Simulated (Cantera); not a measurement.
Charge: 1 mol SiC, 0.22 mol H2O, 5.7 mol H2.

These are equilibrium values from Cantera (NASA tables, ideal gas, pure condensed phases), not measurements of a reactor. Candidate condensed phases: C, C6H6, C7H8, C8H18, H2O, Si, SiC, SiO2; 123 gas species. Mutual solubility and eutectic melting of coexisting phases are not modelled. The tables hold silica as quartz up to 1696 K and as liquid above; real silica turns to tridymite and cristobalite and melts near 1996 K. Gases not in the tables: Si(OH)4. Rates play no part.

Stable condensed phases, one row left out:

```
T in °C \ P in Pa
            0.10       1      10     100    1000   10000  100000 1000000
   1250        A       A       A       A       A       B       B       B
   1200        A       A       A       A       B       B       B       B
   1100        A       A       A       B       B       B       C       B
   1050        A       A       A       B       B       C       C       B
   1000        A       A       B       B       B       C       C       B
    950        A       A       B       B       C       C       C       B
    900        A       B       B       B       C       C       C       B
    850        B       B       B       C       C       C       B       B
    800        B       B       B       C       C       C       B       B
    750        B       B       C       C       C       C       B       B
```

A: SiC; B: SiC + SiO2; C: C + SiC + SiO2.

Question: Give the row for 1150 °C.

Answer: 0.10: SiC; 1: SiC; 10: SiC; 100: SiC; 1000: SiC + SiO2; 10000: SiC + SiO2; 100000: C + SiC + SiO2; 1000000: SiC + SiO2.
